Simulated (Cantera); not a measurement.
Input: 1 mol C₂H₅OH, a varied amount of H₂O, 4.5 mol N₂, equilibrated at 100000 Pa.

These are equilibrium values from Cantera (NASA tables, ideal gas, pure condensed phases), not measurements of a reactor. Candidate condensed phases: C, C₆H₆, C₇H₈, C₈H₁₈, H₂O; 136 gas species. The numbers say what is thermodynamically allowed, not how fast it happens.

Question: What condenses at these points (T in K, n(H₂O) in mol): (2723, 1.3); (2123, 0.44); (2423, 0.6); (1673, 1.1); (2573, 0.21)?

Answer: 
| T (K) | n(H₂O) in mol | condensed phases | C condensed (%) |
|---|---|---|---|
| 2723 | 1.3 | gas only | 0.0 |
| 2123 | 0.44 | C | 22.6 |
| 2423 | 0.6 | C | 4.9 |
| 1673 | 1.1 | gas only | 0.0 |
| 2573 | 0.21 | C | 18.1 |
